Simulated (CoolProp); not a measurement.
The fluid at 460.42 K and 0.213 MPa is throttled through a valve to 0.0555 MPa with no heat exchange. The same conditions are run with several fluids, on thermodynamics alone (safety and materials aside).

Computed with CoolProp (reference Helmholtz-energy equation of state of each fluid (water: Wagner 2002; R1123: Akasaka 2020; carbonyl sulfide: Lemmon 2006; sulfur dioxide: Gao 2016)).

| fluid | temperature change (K) | final density (kg/m³) |
|---|---|---|
| water | [?] | 0.264 |
| R1123 | -0.7 | 1.19 |
| carbonyl sulfide | [?] | [?] |
| sulfur dioxide | -1.6 | 0.934 |

Problem. Complete the blanks.

Solution. 
- water, temperature change (K): -4.2
- carbonyl sulfide, temperature change (K): -1.2
- carbonyl sulfide, final density (kg/m³): 0.875
